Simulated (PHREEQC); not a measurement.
## Arsenic or selenium liquor (model solution)

A solution holds 41 mmol/kgw NaAsO2 and 0.21 mmol/kgw H2SO4, at 22 °C. Closed to the air; pH follows from the charge balance.

The numbers come from PHREEQC with the ion-association model, wateq4f.dat.

No solid was allowed to form.

Task: Estimate the pH, ionic strength.

Result: pH 10.74; ionic strength 0.0412 mol/kgw.

Task: In which forms is S present?

Result: SO4-2 91 %, NaSO4- 8.9 % of the S.

Species that the database lacks are ignored.
